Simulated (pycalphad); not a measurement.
CALPHAD calculation (pycalphad, COST 507 light-alloy database (1999)), 1 atm. The data set is of 1999 and partly superseded. Phase fractions are per mole of atoms.

Give the equilibrium state of Al-6.91Si-3.49C (at.%) at 575 K.


```
T = 575.00 K, P = 101325 Pa, N = 1 mol of atoms
G = -20341 J/mol, H = 4362 J/mol, S = 42.96 J/(mol K)  (SER reference)
chemical potentials (J/mol): Al -18844, Si -12999, C -73330
phase             fraction      x(Al)      x(Si)       x(C)
FCC_A1              0.8566     0.9994    0.00059      1e-14
AL8SIC7             0.0798     0.5000     0.0625     0.4375
DIAMOND_A4          0.0636   4.26e-10     1.0000      1e-14
```

Give the equilibrium state of Al-6.91Si-3.49C (at.%) at 875 K.

LIQUID, fraction 0.656, with 8.8 Si, <0.01 C at.%; FCC_A1, fraction 0.266, with 1.0 Si, <0.01 C at.%; AL4SIC4, fraction 0.079, with 11.1 Si, 44.4 C at.%.

Database names, with the compositions (at.%) that they take in these runs: AL8SIC7: Al 50 C 44 Si 6; AL4SIC4: Al 44 C 44 Si 11. FCC_A1 is fcc; DIAMOND_A4 is diamond (Si).
